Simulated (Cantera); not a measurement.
Input (Python, Cantera) and output of one run.

```python
import numpy as np
import cantera as ct

gas_names = """
    S2
""".split()
cond_names = """
    Fe2O3(s) Fe2S3O12(s) Fe(a) Fe(c) Fe(d) Fe(L)
""".split()


# ... load() reads the species with a 1 bar reference pressure and builds the phases ...
species = {s.name: s for s in load("nasa_gas.yaml", gas_names) + load("nasa_condensed.yaml", cond_names)}
# Each term lists the table entries of one substance; the one whose range holds T is used.
reactions = {
    '8 Fe2O3 + 3 S2(g) = 2 Fe2(SO4)3 + 12 Fe':
        [(-8, ['Fe2O3(s)']), (-3, ['S2']), (2, ['Fe2S3O12(s)']), (12, ['Fe(a)', 'Fe(c)', 'Fe(d)', 'Fe(L)'])],
}


def pick(names, T):
    return next(species[n] for n in names if species[n].thermo.min_temp <= T <= species[n].thermo.max_temp)


results = []
for label, terms in reactions.items():
    print(label)
    print("     T/K   dH/kJ  dS/(J/K)   dG/kJ   log10 K")
    for T in [300, 573, 648, 723, 798, 873, 948, 1023, 1098]:
        used = [(nu, pick(names, T)) for nu, names in terms]
        dH = sum(nu * s.thermo.h(T) for nu, s in used) / 1e6
        dS = sum(nu * s.thermo.s(T) for nu, s in used) / 1e3
        dG = dH - T * dS / 1e3
        logK = -dG * 1e6 / (ct.gas_constant * T * np.log(10))
        results.append((label, T, dH, dS, dG, logK, [s.name for _, s in used]))
        print(f"{T:8g} {dH:8.1f} {dS:8.1f} {dG:8.1f} {logK:8.2f}")
```

Output:

```
8 Fe2O3 + 3 S2(g) = 2 Fe2(SO4)3 + 12 Fe
     T/K   dH/kJ  dS/(J/K)   dG/kJ   log10 K
     300   1051.0   -441.8   1183.6  -206.07
     573   1019.6   -516.0   1315.3  -119.90
     648   1009.9   -532.0   1354.6  -109.19
     723    998.6   -548.5   1395.1  -100.79
     798    986.0   -565.0   1436.9   -94.05
     873    974.2   -579.1   1479.8   -88.54
     948    967.8   -586.2   1523.6   -83.95
    1023    975.4   -578.7   1567.4   -80.03
    1098    999.7   -555.6   1609.7   -76.58
```

Cantera with NASA thermochemical tables; ideal gases at 1 bar, condensed phases pure. Condensed species are held in their standard states even where they would react or evaporate.
